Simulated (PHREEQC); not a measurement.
PHREEQC input (Pitzer model, pitzer.dat):

```
SOLUTION 1
  temp 25
  units mol/kgw
  pH 7 charge
  Cl 2.97
  K 2.2
  C(4) 0.09
  Na 0.86
END
```

Output (species under 1e-12 mol/kgw left out):

```
Initial solution 1.

-----------------------------Solution composition------------------------------

	Elements           Molality       Moles

	C(4)              9.000e-02   9.000e-02
	Cl                2.970e+00   2.970e+00
	K                 2.200e+00   2.200e+00
	Na                8.600e-01   8.600e-01

----------------------------Description of solution----------------------------

                                       pH  =   7.655      Charge balance
                                       pe  =   4.000
    Specific Conductance (µS/cm,  25°C)  = 198663
                        Density (g/cm³)  =   1.11805
                               Volume (L)  =   1.08809
                        Activity of water  =   0.900
                 Ionic strength (mol/kgw)  =   3.062e+00
                       Mass of water (kg)  =   1.000e+00
                 Total alkalinity (eq/kg)  =   9.000e-02
                       Total CO2 (mol/kg)  =   9.000e-02
                       Temperature (°C)  =  25.00
                  Electrical balance (eq)  =  -2.150e-14
 Percent error, 100*(Cat-|An|)/(Cat+|An|)  =  -0.00
                               Iterations  =  14
                         Gamma iterations  =   5
                      Osmotic coefficient  =   0.95688
                         Density of water  =   0.99704
                                  Total H  = 1.110990e+02
                                  Total O  = 5.577451e+01

----------------------------Distribution of species----------------------------

                                                    MacInnes  MacInnes
                                MacInnes       Log       Log       Log    mole V
   Species          Molality    Activity  Molality  Activity     Gamma  cm³/mol

   OH-             6.380e-07   4.117e-07    -6.195    -6.385    -0.190      0.85
   H+              1.582e-08   2.213e-08    -7.801    -7.655     0.146      0.00
   H2O             5.551e+01   8.999e-01     1.744    -0.046     0.000     18.07
C(4)          9.000e-02
   HCO3-           8.659e-02   4.437e-02    -1.063    -1.353    -0.290     31.43
   CO2             1.703e-03   2.395e-03    -2.769    -2.621     0.148     34.43
   CO3-2           1.702e-03   9.182e-05    -2.769    -4.037    -1.268      4.45
Cl            2.970e+00
   Cl-             2.970e+00   1.693e+00     0.473     0.229    -0.244     19.56
K             2.200e+00
   K+              2.200e+00   1.296e+00     0.342     0.113    -0.230     10.82
Na            8.600e-01
   Na+             8.600e-01   6.118e-01    -0.066    -0.213    -0.148      0.50

------------------------------Saturation indices-------------------------------

  Phase               SI** log IAP   log K(298 K,   1 atm)

  CO2(g)           -1.15     -2.62   -1.47  CO2
  H2O(g)           -1.55     -0.05    1.50  H2O
  Halite           -1.57      0.02    1.58  NaCl
  Kalicinite       -1.64    -11.58   -9.94  KHCO3
  Nahcolite        -1.16    -11.91  -10.74  NaHCO3
  Natron           -4.10     -4.92   -0.82  Na2CO3:10H2O
  Sylvite          -0.56      0.34    0.90  KCl
  Trona            -5.08    -16.46  -11.38  Na3H(CO3)2:2H2O

**For a gas, SI = log10(fugacity). Fugacity = pressure * phi / 1 atm.
  For ideal gases, phi = 1.
```

Precipitation was switched off in this run. Species that the database lacks are ignored. In brines, pH and single-ion activities rest on the MacInnes convention. Rows of some solids may be left out of the saturation table. The pe isn't typed and stays at its default of 4, so the indices of metals, sulfur and redox gases mean little.
